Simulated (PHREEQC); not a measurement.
PHREEQC input (ion-association model, wateq4f.dat):

```
SOLUTION 1
  temp 25
  units mmol/kgw
  pH 7 charge
  S(-2) 0.15
  As(3) 3.3
  Na 3.3
END
```

Output (species under 1e-10 mol/kgw left out):

```
Initial solution 1.

-----------------------------Solution composition------------------------------

	Elements           Molality       Moles

	As(3)             3.300e-03   3.300e-03
	Na                3.300e-03   3.300e-03
	S(-2)             1.500e-04   1.500e-04

----------------------------Description of solution----------------------------

                                       pH  =  10.227      Charge balance
                                       pe  =   4.000
                        Activity of water  =   1.000
                 Ionic strength (mol/kgw)  =   3.300e-03
                       Mass of water (kg)  =   1.000e+00
                 Total alkalinity (eq/kg)  =   3.300e-03
                       Temperature (°C)  =  25.00
                  Electrical balance (eq)  =   9.381e-18
 Percent error, 100*(Cat-|An|)/(Cat+|An|)  =   0.00
                               Iterations  =  11
                                  Total H  = 1.110195e+02
                                  Total O  = 5.551620e+01

----------------------------Distribution of species----------------------------

                                               Log       Log       Log    mole V
   Species          Molality    Activity  Molality  Activity     Gamma  cm³/mol

   OH-             1.799e-04   1.688e-04    -3.745    -3.773    -0.027     (0)
   H2O             5.551e+01   9.999e-01     1.744    -0.000     0.000     18.07
As(3)         3.300e-03
   H2AsO3-         3.016e-03   2.833e-03    -2.521    -2.548    -0.027     (0)
   H3AsO3          2.371e-04   2.373e-04    -3.625    -3.625     0.000     (0)
   AsS(OH)(HS)-    4.650e-05   4.372e-05    -4.333    -4.359    -0.027     (0)
   HAsO3-2         1.225e-07   9.534e-08    -6.912    -7.021    -0.109     (0)
Na            3.300e-03
   Na+             3.300e-03   3.101e-03    -2.481    -2.508    -0.027     (0)
S(-2)         1.500e-04
   HS-             5.684e-05   5.335e-05    -4.245    -4.273    -0.027     (0)
   AsS(OH)(HS)-    4.650e-05   4.372e-05    -4.333    -4.359    -0.027     (0)
   S-2             1.391e-07   1.087e-07    -6.857    -6.964    -0.107     (0)
   H2S             2.764e-08   2.766e-08    -7.559    -7.558     0.000     (0)

------------------------------Saturation indices-------------------------------

  Phase               SI** log IAP   log K(298 K,   1 atm)

  Arsenolite       -5.87     -7.25   -1.38  As2O3
  As2S3(am)        -5.85    -50.75  -44.90  As2S3
  As_native       -33.77    -46.31  -12.53  As
  Claudetite       -5.91     -7.25   -1.34  As2O3
  H2(g)           -28.45    -31.60   -3.15  H2
  H2O(g)           -1.51     -0.00    1.51  H2O
  H2S(g)           -6.56     -7.56   -1.00  H2S
  O2(g)           -26.28    -29.17   -2.89  O2
  Orpiment         -4.45    -50.75  -46.30  As2S3
  Realgar         -12.41    -32.35  -19.94  AsS
  Sulfur           16.06      1.04  -15.03  S

**For a gas, SI = log10(fugacity). Fugacity = pressure * phi / 1 atm.
  For ideal gases, phi = 1.
```

This is a speciation only: nothing precipitates in the calculation. The polysulfide entries of wateq4f.dat were taken out for this run. Rows of some solids may be left out of the saturation table. The pe isn't typed and stays at its default of 4, so the indices of metals, sulfur and redox gases mean little.
